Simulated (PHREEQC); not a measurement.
Part of a PHREEQC output (ion-association model, phreeqc.dat) (species under 1e-09 mol/kgw left out):

```
Initial solution 1.

-----------------------------Solution composition------------------------------

	Elements           Molality       Moles

	Na                2.880e-03   2.880e-03
	P                 6.800e-04   6.800e-04
	S(6)              1.100e-03   1.100e-03

----------------------------Description of solution----------------------------

                                       pH  =   5.210      Charge balance
                                       pe  =   4.000
    Specific Conductance (µS/cm,   6°C)  = 193
                        Density (g/cm³)  =   1.00015
                               Volume (L)  =   1.00009
                        Activity of water  =   1.000
                 Ionic strength (mol/kgw)  =   3.972e-03
                       Mass of water (kg)  =   1.000e+00
                 Total alkalinity (eq/kg)  =  -3.747e-19
                       Temperature (°C)  =   6.00
                  Electrical balance (eq)  =   5.499e-14
 Percent error, 100*(Cat-|An|)/(Cat+|An|)  =   0.00
                               Iterations  =   8
                                  Total H  = 1.110138e+02
                                  Total O  = 5.551334e+01

----------------------------Distribution of species----------------------------

                                               Log       Log       Log    mole V
   Species          Molality    Activity  Molality  Activity     Gamma  cm³/mol

   H+              6.557e-06   6.171e-06    -5.183    -5.210    -0.026      0.00
   H2O             5.551e+01   9.999e-01     1.744    -0.000     0.000     18.02
Na            2.880e-03
   Na+             2.869e-03   2.687e-03    -2.542    -2.571    -0.028     -2.81
   NaSO4-          1.060e-05   9.935e-06    -4.975    -5.003    -0.028     14.13
   NaHPO4-         3.163e-08   2.965e-08    -7.500    -7.528    -0.028     34.20
P             6.800e-04
   H2PO4-          6.722e-04   6.301e-04    -3.173    -3.201    -0.028     33.62
   HPO4-2          7.342e-06   5.658e-06    -5.134    -5.247    -0.113      7.11
   H3PO4           4.491e-07   4.495e-07    -6.348    -6.347     0.000     46.00
   NaHPO4-         3.163e-08   2.965e-08    -7.500    -7.528    -0.028     34.20
S(6)          1.100e-03
   SO4-2           1.089e-03   8.389e-04    -2.963    -3.076    -0.113     10.70
   NaSO4-          1.060e-05   9.935e-06    -4.975    -5.003    -0.028     14.13
   HSO4-           3.680e-07   3.444e-07    -6.434    -6.463    -0.029     38.38

------------------------------Saturation indices-------------------------------

  Phase               SI** log IAP   log K(279 K,   1 atm)

  H2(g)           -18.44    -21.48   -3.04  H2
  H2O(g)           -2.03     -0.00    2.03  H2O
  O2(g)           -53.24    -55.97   -2.73  O2

**For a gas, SI = log10(fugacity). Fugacity = pressure * phi / 1 atm.
  For ideal gases, phi = 1.
```

### Question
What share of the P does its main species hold, and what mean charge does dissolved P carry?

### Answer
H2PO4- holds 99 % of the P; over all its species the charge per P is -1.01.

This is a speciation only: nothing precipitates in the calculation. Away from 25 °C the constants follow the database's enthalpies or fits; those with neither stay at their 25 °C values. Rows of some solids may be left out of the saturation table. The pe isn't typed and stays at its default of 4, so the indices of metals, sulfur and redox gases mean little. Solids whose constants lack an enthalpy keep their 25 °C log K in the table.
